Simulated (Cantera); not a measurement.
Predominance diagram of Mg at 602 °C against the partial pressures of O2 and Cl2 (log10, bar). Source: NASA polynomial tables (part measured, part estimated), evaluated in Cantera. Candidates: Mg(s), MgCl2(s), MgO(s). Only these pure phases compete in this equilibrium. Not in the tables: oxide halides.

```
log p(Cl2) \ log p(O2)
        columns: -27, -24.9, -22.8, -20.8, -18.7, -16.6, -14.5, -12.5, -10.4, -8.3, -6.2, -4.2, -2.1, 0
      0  A A A A A A A A A A A A A B
   -1.6  A A A A A A A A A A A A B B
   -3.2  A A A A A A A A A A B B B B
   -4.8  A A A A A A A A A B B B B B
   -6.4  A A A A A A A B B B B B B B
     -8  A A A A A B B B B B B B B B
   -9.6  A A A A B B B B B B B B B B
  -11.2  A A B B B B B B B B B B B B
  -12.8  A B B B B B B B B B B B B B
  -14.4  B B B B B B B B B B B B B B
    -16  B B B B B B B B B B B B B B
```

A: MgCl2(s); B: MgO(s).
